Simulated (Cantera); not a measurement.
Dilute partial oxidation

A perfectly stirred reactor is fed with 0.337 % C2H4, 0.456 % O2, 99.2 % N2, at 975 Torr; it is held at 1448 K, and followed from long to short residence time.

Computed with Cantera and GRI-Mech 3.0 (53 species, 325 reactions). GRI-Mech 3.0 was tuned for natural gas; its chemistry of ethylene as a main component is partial and can be far from experiment.

| τ (s) | x C2H4 | x O2 | x O | x NO2 | x H2O | x CH2 |
|---|---|---|---|---|---|---|
| 8.0 | 1.52e-5 | 4.71e-5 | 1.76e-9 | 5.39e-12 | 0.00300 | 5.27e-9 |
| 2.3 | 2.76e-5 | 8.35e-5 | 5.55e-9 | 1.17e-11 | 0.00310 | 1.48e-8 |
| 0.64 | 4.77e-5 | 0.000141 | 1.84e-8 | 2.60e-11 | 0.00315 | 4.43e-8 |
| 0.18 | 7.78e-5 | 0.000227 | 6.17e-8 | 5.24e-11 | 0.00313 | 1.31e-7 |
| 0.052 | 0.000122 | 0.000351 | 2.05e-7 | 8.92e-11 | 0.00302 | 3.52e-7 |
| 0.015 | 0.000192 | 0.000541 | 6.77e-7 | 1.33e-10 | 0.00282 | 8.35e-7 |
| 0.0042 | 0.000323 | 0.000874 | 2.13e-6 | 1.91e-10 | 0.00250 | 1.70e-6 |
| 0.0012 | 0.000599 | 0.00151 | 5.30e-6 | 2.52e-10 | 0.00199 | 2.84e-6 |
| 0.00034 | 0.00121 | 0.00260 | 9.24e-6 | 2.48e-10 | 0.00123 | 3.65e-6 |
x: mole fraction; the columns are a selection and need not sum to one.
